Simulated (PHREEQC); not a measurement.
## Ultrapure water in contact with air or piping: speciation

Synthetic water in mg/L, 25 °C, pH 6.9, pe 9: Na 0.0306; K 0.0041; Ca 0.11; Mg 0.00637; Cl 0.165; S(6) as SO4 0.00411; Alkalinity as HCO3 0.153; Pb 0.0094.

Valence states are taken as typed.

Model: ion-association model, phreeqc.dat, run in PHREEQC.

Question: Give the saturation index SI = log(IAP/K) of Pb(OH)2 (Pb(OH)2), Cerussite (PbCO3), before anything precipitates. Which could form?

Answer: Pb(OH)2 -1.77; Cerussite -3.31. All of them are undersaturated. (pH 6.90.)
